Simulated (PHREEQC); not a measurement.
Part of a PHREEQC output (ion-association model, phreeqc.dat) (species under 1e-09 mol/kgw left out):

```
Initial solution 1.

-----------------------------Solution composition------------------------------

	Elements           Molality       Moles

	Li                2.800e-03   2.800e-03
	Na                1.580e-01   1.580e-01
	S(6)              8.240e-02   8.240e-02

----------------------------Description of solution----------------------------

                                       pH  =   3.507      Charge balance
                                       pe  =   4.000
    Specific Conductance (µS/cm,  90°C)  = 33644
                        Density (g/cm³)  =   0.97505
                               Volume (L)  =   1.03746
                        Activity of water  =   0.996
                 Ionic strength (mol/kgw)  =   2.087e-01
                       Mass of water (kg)  =   1.000e+00
                 Total alkalinity (eq/kg)  =  -4.000e-03
                       Temperature (°C)  =  90.00
                  Electrical balance (eq)  =  -3.381e-14
 Percent error, 100*(Cat-|An|)/(Cat+|An|)  =  -0.00
                               Iterations  =   7
                                  Total H  = 1.110164e+02
                                  Total O  = 5.583582e+01

----------------------------Distribution of species----------------------------

                                               Log       Log       Log    mole V
   Species          Molality    Activity  Molality  Activity     Gamma  cm³/mol

   H+              4.019e-04   3.110e-04    -3.396    -3.507    -0.111      0.00
   OH-             1.879e-09   1.261e-09    -8.726    -8.899    -0.173     -4.22
   H2O             5.551e+01   9.961e-01     1.744    -0.002     0.000     18.66
Li            2.800e-03
   Li+             2.618e-03   1.904e-03    -2.582    -2.720    -0.138     -2.11
   LiSO4-          1.821e-04   1.288e-04    -3.740    -3.890    -0.150     (0)
Na            1.580e-01
   Na+             1.425e-01   1.017e-01    -0.846    -0.993    -0.146      0.74
   NaSO4-          1.548e-02   1.108e-02    -1.810    -1.955    -0.145     12.38
S(6)          8.240e-02
   SO4-2           6.314e-02   1.550e-02    -1.200    -1.810    -0.610     17.06
   NaSO4-          1.548e-02   1.108e-02    -1.810    -1.955    -0.145     12.38
   HSO4-           3.598e-03   2.566e-03    -2.444    -2.591    -0.147     41.78
   LiSO4-          1.821e-04   1.288e-04    -3.740    -3.890    -0.150     (0)

------------------------------Saturation indices-------------------------------

  Phase               SI** log IAP   log K(363 K,   1 atm)

  H2(g)           -15.28    -18.40   -3.12  H2
  H2O(g)           -0.17     -0.00    0.16  H2O
  O2(g)           -35.26    -38.37   -3.11  O2

**For a gas, SI = log10(fugacity). Fugacity = pressure * phi / 1 atm.
  For ideal gases, phi = 1.
```

Question: What share of the Na does its main species hold, and what mean charge does dissolved Na carry?

Answer: Na+ holds 90 % of the Na; over all its species the charge per Na is 0.80.

This is a speciation only: nothing precipitates in the calculation. At this temperature some constants are extrapolated from 25 °C, and those without enthalpy data are left unchanged. Rows of some solids may be left out of the saturation table. The pe isn't typed and stays at its default of 4, so the indices of metals, sulfur and redox gases mean little. Solids whose constants lack an enthalpy keep their 25 °C log K in the table.
